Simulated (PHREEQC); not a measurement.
Predominance of Pb at 25 °C: total Pb 0.0008 mol/kgw, in an inert sodium salt; pH is set by adding NaOH or an inert acid, and the ionic strength runs from 0.10 to 0.54 mol/kgw over the map. No CO2 enters from the air. The second axis is log10 of total F in mol/kgw; Pb is present as Pb, under 0.21 atm of O2. The run lets PbF2, Litharge precipitate or redissolve, and no other solid.  Each point names the form that holds most of the Pb.

The numbers come from PHREEQC with the ion-association model, wateq4f.dat.

```
log total F | pH from 1 to 9 in steps of 0.67
    -1 | 1  1  1  3  3  3  3  3  3  3  3  3  2
  -1.5 | 1  1  1  1  1  3  3  3  3  3  3  2  2
    -2 | 1  1  1  1  1  1  1  1  1  1  1  2  2
  -2.5 | 1  1  1  1  1  1  1  1  1  1  1  2  2
    -3 | 1  1  1  1  1  1  1  1  1  1  1  2  2
  -3.5 | 1  1  1  1  1  1  1  1  1  1  1  2  2
    -4 | 1  1  1  1  1  1  1  1  1  1  1  2  2
  -4.5 | 1  1  1  1  1  1  1  1  1  1  1  2  2
    -5 | 1  1  1  1  1  1  1  1  1  1  1  2  2
  -5.5 | 1  1  1  1  1  1  1  1  1  1  1  2  2
    -6 | 1  1  1  1  1  1  1  1  1  1  1  2  2
  -6.5 | 1  1  1  1  1  1  1  1  1  1  1  2  2
    -7 | 1  1  1  1  1  1  1  1  1  1  1  2  2
```

Key: 1 = Pb+2, 2 = Pb3(OH)4+2, 3 = PbF2 (solid).

Phases and species missing from the database can't appear, and slow reactions may keep a real system off this map.
